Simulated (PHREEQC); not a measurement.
Consider water at 20 °C with 0.0031 mol/kgw HF, 0.01 mol/kgw NH4HF2, 4.9e-05 mol/kgw (NH4)2SiF6 and 0.0006 mol/kgw H3PO4. It is in equilibrium with CO2 at log p = -2 (atm). Otherwise closed; pH follows from the charge balance.

All values are PHREEQC results (ion-association model, phreeqc.dat), not measurements.

### Question
The ionic strength comes out as 0.0112 mol/kgw. What activity coefficients do HF2-, NH4+, F-, H2PO4-, SiF6-2 get?

### Answer
HF2- 0.90, NH4+ 0.89, F- 0.90, H2PO4- 0.90, SiF6-2 0.66.

Precipitation was switched off in this run. SiF6-2 is the database's only silicon fluoride.
